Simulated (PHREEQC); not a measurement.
0.18 mol of Quartz (SiO2) reacts with 1 kg of water at 40 °C by the database's rate law, with 40 m² per mol, salt factor 1. Oxygen is held at 0.21 atm. No CO2 enters from the air. Nothing may precipitate in this run.

Base run: PHREEQC, ion-association model, phreeqc.dat. Each further column changes one thing. The table gives dissolved Si (mol/kgw).

```
time (s)     base  surface area ten times larger  temperature from 40 to 55 °C
--------  -------  -----------------------------  ----------------------------
9000      7.49e-9                        7.49e-8                       3.64e-8
22600     1.88e-8                        1.88e-7                           [?]
35800     2.98e-8                        2.98e-7                       1.45e-7
90000     7.49e-8                        7.47e-7                           [?]
226000    1.88e-7                        1.87e-6                           [?]
358000    2.98e-7                        2.95e-6                       1.44e-6
900000    7.47e-7                        7.33e-6                       3.61e-6
2260000   1.87e-6                        1.78e-5                       8.97e-6
3580000   2.95e-6                        2.73e-5                       1.41e-5
9000000   7.33e-6                            [?]                           [?]
```

Problem. Some entries are withheld; supply them.

Solution. 
- 22600, temperature from 40 to 55 °C: 9.13e-8
- 90000, temperature from 40 to 55 °C: 3.63e-7
- 226000, temperature from 40 to 55 °C: 9.12e-7
- 9000000, surface area ten times larger: 6.06e-5
- 9000000, temperature from 40 to 55 °C: 3.40e-5

At this temperature some constants are extrapolated from 25 °C, and those without enthalpy data are left unchanged.
